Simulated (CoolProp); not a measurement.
Computed with CoolProp (reference Helmholtz-energy equation of state, Akasaka 2012).

Problem. For CF3OCH3 (HFE-143m), give the phase and the density (kg/m³), cv (kJ/(kg K)), isothermal compressibility (1/MPa), expansivity (1/kK) at 364.2 K and 2.38 MPa; 375.3 K and 2.38 MPa; 386.5 K and 2.38 MPa.

Solution. 
- 364.2 K and 2.38 MPa: gas; density 123, cv 1.08, isothermal compressibility 0.783, expansivity 12.3
- 375.3 K and 2.38 MPa: gas; density 110, cv 1.06, isothermal compressibility 0.665, expansivity 8.80
- 386.5 K and 2.38 MPa: gas; density 101, cv 1.06, isothermal compressibility 0.605, expansivity 7.03
